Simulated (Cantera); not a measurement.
Input: 1 mol Cu, 16 mol NH3, 21 mol CO, held at 1325 °C and 21800 Torr.

Cantera equilibrium calculation (NASA polynomials, part measured and part estimated; ideal gas, pure solids and liquids). Candidate condensed phases: C, C6H6, C7H8, C8H18, Cu, CuO, Cu(OH)2, Cu2O, H2O; 139 gas species. The numbers say what is thermodynamically allowed, not how fast it happens.

Base state: H2 0.439, CO 0.393, N2 0.153, CH4 0.00705, H2O 0.00578, CO2 0.00172, HCN 0.000402, NH3 0.000155 (mole fractions); condensed: Cu(l).

What changes in the equilibrium state with this change: pressure from 21800 Torr to 1 atm?


```tsv
species	before	after
H2	0.439	0.452
CO	0.393	0.396
N2	0.153	0.151
CH4	0.00705	0.000164
H2O	0.00578	0.000333
Cu	1.33e-6	3.82e-5
C2H4	1.00e-5	1.47e-7
NH3	0.000155	5.62e-6
CO2	0.00172	9.73e-5
Cu(l), mol	1.000	0.998
```
